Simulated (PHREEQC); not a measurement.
PHREEQC input (ion-association model, phreeqc.dat):

```
SOLUTION 1
  temp 25
  units mmol/kgw
  pH 7 charge
  F 0.5
  Na 0.5
  S(6) 0.43
  Mg 0.43
END
```

Output (species under 1e-10 mol/kgw left out):

```
Initial solution 1.

-----------------------------Solution composition------------------------------

	Elements           Molality       Moles

	F                 5.000e-04   5.000e-04
	Mg                4.300e-04   4.300e-04
	Na                5.000e-04   5.000e-04
	S(6)              4.300e-04   4.300e-04

----------------------------Description of solution----------------------------

                                       pH  =   7.088      Charge balance
                                       pe  =   4.000
    Specific Conductance (µS/cm,  25°C)  = 149
                        Density (g/cm³)  =   0.99712
                               Volume (L)  =   1.00296
                        Activity of water  =   1.000
                 Ionic strength (mol/kgw)  =   2.097e-03
                       Mass of water (kg)  =   1.000e+00
                 Total alkalinity (eq/kg)  =   1.121e-19
                       Temperature (°C)  =  25.00
                  Electrical balance (eq)  =   1.205e-15
 Percent error, 100*(Cat-|An|)/(Cat+|An|)  =   0.00
                               Iterations  =   4
                                  Total H  = 1.110124e+02
                                  Total O  = 5.550794e+01

----------------------------Distribution of species----------------------------

                                               Log       Log       Log    mole V
   Species          Molality    Activity  Molality  Activity     Gamma  cm³/mol

   OH-             1.304e-07   1.239e-07    -6.885    -6.907    -0.022     -4.09
   H+              8.566e-08   8.170e-08    -7.067    -7.088    -0.021      0.00
   H2O             5.551e+01   1.000e+00     1.744    -0.000     0.000     18.07
F             5.000e-04
   F-              4.894e-04   4.650e-04    -3.310    -3.333    -0.022     -1.30
   MgF+            1.046e-05   9.944e-06    -4.981    -5.002    -0.022    -10.56
   NaF             1.269e-07   1.270e-07    -6.896    -6.896     0.000      7.26
   HF              5.695e-08   5.697e-08    -7.245    -7.244     0.000     12.50
   HF2-            1.069e-10   1.016e-10    -9.971    -9.993    -0.022     22.07
Mg            4.300e-04
   Mg+2            3.944e-04   3.237e-04    -3.404    -3.490    -0.086    -21.78
   MgSO4           2.508e-05   2.510e-05    -4.601    -4.600     0.000      5.84
   MgF+            1.046e-05   9.944e-06    -4.981    -5.002    -0.022    -10.56
   MgOH+           1.511e-08   1.438e-08    -7.821    -7.842    -0.021     (0)
Na            5.000e-04
   Na+             4.990e-04   4.746e-04    -3.302    -3.324    -0.022     -1.46
   NaSO4-          8.268e-07   7.867e-07    -6.083    -6.104    -0.022     13.86
   NaF             1.269e-07   1.270e-07    -6.896    -6.896     0.000      7.26
S(6)          4.300e-04
   SO4-2           4.041e-04   3.308e-04    -3.394    -3.480    -0.087     14.57
   MgSO4           2.508e-05   2.510e-05    -4.601    -4.600     0.000      5.84
   NaSO4-          8.268e-07   7.867e-07    -6.083    -6.104    -0.022     13.86
   HSO4-           2.764e-09   2.627e-09    -8.558    -8.580    -0.022     40.29

------------------------------Saturation indices-------------------------------

  Phase               SI** log IAP   log K(298 K,   1 atm)

  H2(g)           -22.22    -25.33   -3.10  H2
  H2O(g)           -1.50     -0.00    1.50  H2O
  O2(g)           -38.84    -41.73   -2.89  O2

**For a gas, SI = log10(fugacity). Fugacity = pressure * phi / 1 atm.
  For ideal gases, phi = 1.
```

Precipitation was switched off in this run. Rows of some solids may be left out of the saturation table. The pe isn't typed and stays at its default of 4, so the indices of metals, sulfur and redox gases mean little.
